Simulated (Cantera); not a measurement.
Mixture: 11.7 % C₂H₄, 18.5 % O₂, 69.7 % N₂, at 1700000 Pa, adiabatic and at constant volume. Ignition delay is the time to a rise of 400 K.

Detailed kinetics in Cantera: GRI-Mech 3.0 (53 species, 325 reactions). GRI-Mech 3.0 was tuned for natural gas; its chemistry of ethylene as a main component is partial and can be far from experiment. The pressure lies above the range GRI-Mech 3.0 was tuned for (to about 10 atm).

Problem. Predict: delay at 1050 K; delay at 1150 K; delay at 1250 K; delay at 1350 K; delay at 1450 K; delay at 1550 K; apparent activation energy between 1350 and 1550 K.

Solution. 
```
Property                                                Result
--------------------------------------------------  ----------
delay at 1050 K                                        19.0 ms
delay at 1150 K                                        2.83 ms
delay at 1250 K                                       0.303 ms
delay at 1350 K                                        37.3 µs
delay at 1450 K                                        7.09 µs
delay at 1550 K                                        2.48 µs
apparent activation energy between 1350 and 1550 K  240 kJ/mol
```
